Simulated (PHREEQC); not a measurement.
KOH is added in steps, without added water, to 1 kg of water holding 48 mmol/kgw CdCl2, at 25 °C. Oxygen is held at 0.21 atm. CO2 from the air is kept out. No solid was allowed to form.

Base run: PHREEQC, ion-association model, wateq4f.dat. Each further column changes one thing. The table gives Cd+2 (mol/kgw).

```tsv
KOH added (mol)	base	Davies equation for every ion	metal-ligand complexes left out	all activity coefficients set to 1
0	0.0136	0.0134	0.0480	0.00733
0.0059	0.0119	0.0118	0.0405	0.00640
0.0118	0.0103	0.0102	0.0344	[?]
0.0177	0.00861	0.00853	0.0295	[?]
0.0236	0.00698	0.00691	0.0254	0.00368
0.0295	0.00538	0.00533	0.0219	0.00280
0.0354	0.00384	0.00381	[?]	0.00196
0.0413	0.00244	0.00242	0.0161	0.00118
0.0472	0.00134	0.00132	0.0137	0.000566
0.0531	0.000661	0.000649	0.0114	[?]
0.059	0.000335	0.000327	0.00932	0.000103
```

**Question.** Some entries are withheld; supply them.

**Answer.** 
- 0.0118, all activity coefficients set to 1: 0.00548
- 0.0177, all activity coefficients set to 1: 0.00458
- 0.0354, metal-ligand complexes left out: 0.0189
- 0.0531, all activity coefficients set to 1: 0.000233

In at least one series the solution becomes supersaturated in solids that the run did not let form, among them Cd(OH)2, CdOHCl.
